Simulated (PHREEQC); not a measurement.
Part of a PHREEQC output (ion-association model, wateq4f.dat) (species under 1e-09 mol/kgw left out):

```
Initial solution 1.

-----------------------------Solution composition------------------------------

	Elements           Molality       Moles

	F                 5.800e-03   5.800e-03
	K                 9.600e-05   9.600e-05
	Na                5.800e-03   5.800e-03
	P                 9.600e-05   9.600e-05

----------------------------Description of solution----------------------------

                                       pH  =   6.038      Charge balance
                                       pe  =   4.000
                        Activity of water  =   1.000
                 Ionic strength (mol/kgw)  =   5.888e-03
                       Mass of water (kg)  =   1.000e+00
                 Total alkalinity (eq/kg)  =  -9.518e-19
                       Temperature (°C)  =  15.00
                  Electrical balance (eq)  =  -2.444e-17
 Percent error, 100*(Cat-|An|)/(Cat+|An|)  =  -0.00
                               Iterations  =   6
                                  Total H  = 1.110126e+02
                                  Total O  = 5.550660e+01

----------------------------Distribution of species----------------------------

                                               Log       Log       Log    mole V
   Species          Molality    Activity  Molality  Activity     Gamma  cm³/mol

   H+              9.857e-07   9.170e-07    -6.006    -6.038    -0.031      0.00
   OH-             5.332e-09   4.915e-09    -8.273    -8.308    -0.035     (0)
   H2O             5.551e+01   9.998e-01     1.744    -0.000     0.000     18.03
F             5.800e-03
   F-              5.777e-03   5.325e-03    -2.238    -2.274    -0.035     (0)
   NaF             1.635e-05   1.637e-05    -4.787    -4.786     0.001     (0)
   HF              6.132e-06   6.140e-06    -5.212    -5.212     0.001     (0)
   HF2-            1.244e-07   1.146e-07    -6.905    -6.941    -0.035     (0)
K             9.600e-05
   K+              9.600e-05   8.850e-05    -4.018    -4.053    -0.035     (0)
Na            5.800e-03
   Na+             5.784e-03   5.341e-03    -2.238    -2.272    -0.035     (0)
   NaF             1.635e-05   1.637e-05    -4.787    -4.786     0.001     (0)
   NaHPO4-         5.906e-08   5.462e-08    -7.229    -7.263    -0.034     (0)
P             9.600e-05
   H2PO4-          8.874e-05   8.208e-05    -4.052    -4.086    -0.034     (0)
   HPO4-2          7.187e-06   5.244e-06    -5.143    -5.280    -0.137     (0)
   NaHPO4-         5.906e-08   5.462e-08    -7.229    -7.263    -0.034     (0)
   H3PO4           9.782e-09   9.795e-09    -8.010    -8.009     0.001     (0)

------------------------------Saturation indices-------------------------------

  Phase               SI** log IAP   log K(288 K,   1 atm)

  H2(g)           -20.08    -23.18   -3.11  H2
  H2O(g)           -1.78     -0.00    1.78  H2O
  O2(g)           -46.55    -49.36   -2.81  O2

**For a gas, SI = log10(fugacity). Fugacity = pressure * phi / 1 atm.
  For ideal gases, phi = 1.
```

**Question.** What share of the P does its main species hold, and what mean charge does dissolved P carry?

**Answer.** H2PO4- holds 92 % of the P; over all its species the charge per P is -1.07.

No solid was allowed to form. H3PO4, which wateq4f.dat lacks, is added to it with the constant of phreeqc.dat. Rows of some solids may be left out of the saturation table. The pe isn't typed and stays at its default of 4, so the indices of metals, sulfur and redox gases mean little. Solids whose constants lack an enthalpy keep their 25 °C log K in the table.
